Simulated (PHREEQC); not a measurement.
Part of a PHREEQC output (ion-association model, phreeqc.dat) (species under 1e-09 mol/kgw left out):

```
Initial solution 1.

-----------------------------Solution composition------------------------------

	Elements           Molality       Moles

	C(4)              2.908e-04   2.908e-04  Equilibrium with CO2(g)
	Cl                6.800e-01   6.800e-01
	Fe(3)             1.820e-03   1.820e-03
	Li                5.400e-04   5.400e-04
	Na                9.800e-02   9.800e-02
	S(6)              3.000e-03   3.000e-03

----------------------------Description of solution----------------------------

                                       pH  =   0.360      Charge balance
                                       pe  =   4.000
    Specific Conductance (µS/cm,  25°C)  = 175737
                        Density (g/cm³)  =   1.01139
                               Volume (L)  =   1.01578
                        Activity of water  =   0.977
                 Ionic strength (mol/kgw)  =   6.829e-01
                       Mass of water (kg)  =   1.000e+00
                 Total alkalinity (eq/kg)  =  -5.856e-01
                       Total CO2 (mol/kg)  =   2.908e-04
                       Temperature (°C)  =  25.00
                  Electrical balance (eq)  =   1.509e-16
 Percent error, 100*(Cat-|An|)/(Cat+|An|)  =   0.00
                               Iterations  =  22
                                  Total H  = 1.115944e+02
                                  Total O  = 5.551880e+01

----------------------------Distribution of species----------------------------

                                               Log       Log       Log    mole V
   Species          Molality    Activity  Molality  Activity     Gamma  cm³/mol

   H+              5.793e-01   4.370e-01    -0.237    -0.360    -0.122      0.00
   H2O             5.551e+01   9.769e-01     1.744    -0.010     0.000     18.07
C(4)          2.908e-04
   CO2             2.907e-04   3.403e-04    -3.536    -3.468     0.068     34.43
   (CO2)2          1.816e-09   2.125e-09    -8.741    -8.673     0.068     68.87
Cl            6.800e-01
   Cl-             6.778e-01   4.270e-01    -0.169    -0.370    -0.201     18.79
   FeCl+2          1.012e-03   1.950e-04    -2.995    -3.710    -0.715     (0)
   FeCl2+          5.613e-04   3.719e-04    -3.251    -3.430    -0.179     (0)
   FeCl3           1.357e-05   1.588e-05    -4.867    -4.799     0.068     (0)
Fe(3)         1.820e-03
   FeCl+2          1.012e-03   1.950e-04    -2.995    -3.710    -0.715     (0)
   FeCl2+          5.613e-04   3.719e-04    -3.251    -3.430    -0.179     (0)
   Fe+3            1.911e-04   1.512e-05    -3.719    -4.820    -1.102     (0)
   FeHSO4+2        2.921e-05   9.129e-06    -4.534    -5.040    -0.505     (0)
   FeCl3           1.357e-05   1.588e-05    -4.867    -4.799     0.068     (0)
   FeSO4+          1.178e-05   7.801e-06    -4.929    -5.108    -0.179     (0)
   FeOH+2          1.133e-06   2.182e-07    -5.946    -6.661    -0.715     (0)
   Fe(SO4)2-       1.074e-08   8.032e-09    -7.969    -8.095    -0.126     (0)
Li            5.400e-04
   Li+             5.399e-04   3.732e-04    -3.268    -3.428    -0.160     -0.70
   LiSO4-          1.157e-07   7.667e-08    -6.937    -7.115    -0.179     (0)
Na            9.800e-02
   Na+             9.798e-02   7.033e-02    -1.009    -1.153    -0.144     -0.50
   NaSO4-          2.459e-05   1.659e-05    -4.609    -4.780    -0.171     21.26
S(6)          3.000e-03
   HSO4-           2.674e-03   1.999e-03    -2.573    -2.699    -0.126     40.97
   SO4-2           2.601e-04   4.706e-05    -3.585    -4.327    -0.743     17.51
   FeHSO4+2        2.921e-05   9.129e-06    -4.534    -5.040    -0.505     (0)
   NaSO4-          2.459e-05   1.659e-05    -4.609    -4.780    -0.171     21.26
   FeSO4+          1.178e-05   7.801e-06    -4.929    -5.108    -0.179     (0)
   LiSO4-          1.157e-07   7.667e-08    -6.937    -7.115    -0.179     (0)
   Fe(SO4)2-       1.074e-08   8.032e-09    -7.969    -8.095    -0.126     (0)

------------------------------Saturation indices-------------------------------

  Phase               SI** log IAP   log K(298 K,   1 atm)

  CO2(g)           -2.00     -3.47   -1.47  CO2	 Pressure   0.0 atm, phi 1.000
  Fe(OH)3(a)       -8.66     -3.77    4.89  Fe(OH)3
  Goethite         -2.76     -3.76   -1.00  FeOOH
  H2(g)            -8.77    -11.87   -3.10  H2
  H2O(g)           -1.51     -0.01    1.50  H2O
  Halite           -3.09     -1.52    1.57  NaCl
  Hematite         -3.51     -7.51   -4.01  Fe2O3
  O2(g)           -65.77    -68.66   -2.89  O2

**For a gas, SI = log10(fugacity). Fugacity = pressure * phi / 1 atm.
  For ideal gases, phi = 1.
```

Problem. What share of the Fe does its main species hold, and what mean charge does dissolved Fe carry?

Solution. FeCl+2 holds 56 % of the Fe; over all its species the charge per Fe is 1.78.

No solid was allowed to form. Rows of some solids may be left out of the saturation table. The pe isn't typed and stays at its default of 4, so the indices of metals, sulfur and redox gases mean little.
